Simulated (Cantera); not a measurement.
Input (Python, Cantera) and output of one run.

```python
import numpy as np
import cantera as ct

gas_names = """
    SiO NO2 Si O N
""".split()
cond_names = """
    Si2N2O(s) Si3N4(a)
""".split()


# ... load() reads the species with a 1 bar reference pressure and builds the phases ...
species = {s.name: s for s in load("nasa_gas.yaml", gas_names) + load("nasa_condensed.yaml", cond_names)}
# Each term lists the table entries of one substance; the one whose range holds T is used.
reactions = {
    '11 Si2N2O = 7 SiO(g) + 5 Si3N4 + 2 NO2(g)':
        [(-11, ['Si2N2O(s)']), (7, ['SiO']), (5, ['Si3N4(a)']), (2, ['NO2'])],
    '2 SiO(g) + Si3N4 = Si(g) + 2 Si2N2O':
        [(-2, ['SiO']), (-1, ['Si3N4(a)']), (1, ['Si']), (2, ['Si2N2O(s)'])],
    'Si3N4 + 3 O(g) = 4 N(g) + 3 SiO(g)':
        [(-1, ['Si3N4(a)']), (-3, ['O']), (4, ['N']), (3, ['SiO'])],
}


def pick(names, T):
    return next(species[n] for n in names if species[n].thermo.min_temp <= T <= species[n].thermo.max_temp)


results = []
for label, terms in reactions.items():
    print(label)
    print("     T/K   dH/kJ  dS/(J/K)   dG/kJ   log10 K")
    for T in [798, 873, 948, 1023, 1098]:
        used = [(nu, pick(names, T)) for nu, names in terms]
        dH = sum(nu * s.thermo.h(T) for nu, s in used) / 1e6
        dS = sum(nu * s.thermo.s(T) for nu, s in used) / 1e3
        dG = dH - T * dS / 1e3
        logK = -dG * 1e6 / (ct.gas_constant * T * np.log(10))
        results.append((label, T, dH, dS, dG, logK, [s.name for _, s in used]))
        print(f"{T:8g} {dH:8.1f} {dS:8.1f} {dG:8.1f} {logK:8.2f}")
```

Output:

```
11 Si2N2O = 7 SiO(g) + 5 Si3N4 + 2 NO2(g)
     T/K   dH/kJ  dS/(J/K)   dG/kJ   log10 K
     798   5982.5   1877.3   4484.4  -293.53
     873   5969.8   1862.0   4344.2  -259.92
     948   5958.1   1849.2   4205.1  -231.69
    1023   5946.4   1837.3   4066.8  -207.65
    1098   5934.9   1826.4   3929.4  -186.93
2 SiO(g) + Si3N4 = Si(g) + 2 Si2N2O
     T/K   dH/kJ  dS/(J/K)   dG/kJ   log10 K
     798   -483.3   -247.4   -285.9    18.71
     873   -481.0   -244.6   -267.5    16.00
     948   -478.8   -242.2   -249.2    13.73
    1023   -476.7   -240.1   -231.1    11.80
    1098   -474.6   -238.1   -213.2    10.14
Si3N4 + 3 O(g) = 4 N(g) + 3 SiO(g)
     T/K   dH/kJ  dS/(J/K)   dG/kJ   log10 K
     798   1583.3    647.3   1066.7   -69.82
     873   1581.6    645.2   1018.3   -60.92
     948   1579.6    643.1    969.9   -53.44
    1023   1577.3    640.8    921.8   -47.07
    1098   1574.8    638.4    873.8   -41.57
```

Standard-state values (1 bar) from the NASA 1993 polynomials, evaluated with Cantera. Condensed species are held in their standard states even where they would react or evaporate.
